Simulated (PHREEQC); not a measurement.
Dissolve 19 mmol/kgw SrCl2, 180 mmol/kgw Na2SO4 and 97 mmol/kgw NaCl at 25 °C. Closed to the air; pH follows from the charge balance.

Computed with PHREEQC (ion-association model, phreeqc.dat).

Each row changes one thing in this solution. No solid was allowed to form.

| case | pH | ionic strength (mol/kgw) | Na+ (mol/kgw) | Sr+2 (mol/kgw) | SrOH+ (mol/kgw) | SI of Halite (NaCl) |
|---|---|---|---|---|---|---|
| as made | 7.22 | 0.555 | 0.407 | 0.00938 | 2.95e-9 | -3.17 |
| Na2SO4 replaced by NaHS at the same molality | 9.56 | 0.334 | 0.277 | 0.0190 | 1.40e-6 | -3.30 |
| temperature from 25 to 85 °C | 6.71 | ___ | 0.402 | 0.00839 | 7.14e-10 | -3.26 |
| NaCl from 0.097 to 0.97 mol/kgw | 7.09 | 1.37 | 1.24 | 0.0136 | ___ | -1.82 |
| Na2SO4 left out | 6.97 | 0.154 | 0.0970 | 0.0190 | 4.16e-9 | -3.71 |
| NaCl replaced by FeCl2 at the same molality | 5.92 | 0.631 | 0.327 | 0.0106 | 1.65e-10 | ___ |
| diluted 10-fold with water | 7.10 | ___ | 0.0442 | ___ | 4.24e-10 | -4.98 |
| NaCl replaced by KCl at the same molality | 7.22 | 0.552 | 0.321 | 0.00943 | 2.95e-9 | -3.27 |

Task: Complete the blanks.

Result: 
- temperature from 25 to 85 °C, ionic strength (mol/kgw): 0.542
- NaCl from 0.097 to 0.97 mol/kgw, SrOH+ (mol/kgw): 3.13e-9
- NaCl replaced by FeCl2 at the same molality, SI of Halite (NaCl): -3.04
- diluted 10-fold with water, ionic strength (mol/kgw): 0.0636
- diluted 10-fold with water, Sr+2 (mol/kgw): 0.00120

The ionic strength passes 0.7 mol/kgw, the rough limit of the ion-association models, in NaCl from 0.097 to 0.97 mol/kgw. Complexes and solids missing from the database can't appear. Some of these states are supersaturated (in Celestite, for instance). Constants without temperature data keep their 25 °C values here.
